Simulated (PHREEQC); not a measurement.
Consider water at 25 °C with 0.35 mol/kgw Na2SO4, 0.055 mol/kgw SrCl2 and 1.7 mol/kgw NaCl. Closed to the air; pH follows from the charge balance.

All values are PHREEQC results (Pitzer model, pitzer.dat), not measurements.

```json
{
  "ionic_strength": "2.92 mol/kgw",
  "activity_of_water": "0.926",
  "density": "1.106 g/cm³",
  "osmotic_coefficient": "0.928"
}
```

```json
[
 {"species": "Na+", "molality": "2.40", "activity": "1.70", "log γ": "-0.150"},
 {"species": "Cl-", "molality": "1.81", "activity": "1.03", "log γ": "-0.244"},
 {"species": "SO4-2", "molality": "0.350", "activity": "0.00917", "log γ": "-1.582"},
 {"species": "Sr+2", "molality": "0.0550", "activity": "0.0113", "log γ": "-0.686"},
 {"species": "OH-", "molality": "2.42e-7", "activity": "1.07e-7", "log γ": "-0.352"},
 {"species": "HSO4-", "molality": "1.64e-7", "activity": "7.62e-8", "log γ": "-0.332"},
 {"species": "H+", "molality": "7.82e-8", "activity": "8.72e-8", "log γ": "0.047"}
]
```

No solid was allowed to form. Examples of supersaturated solids here: Celestite. Others may be too.
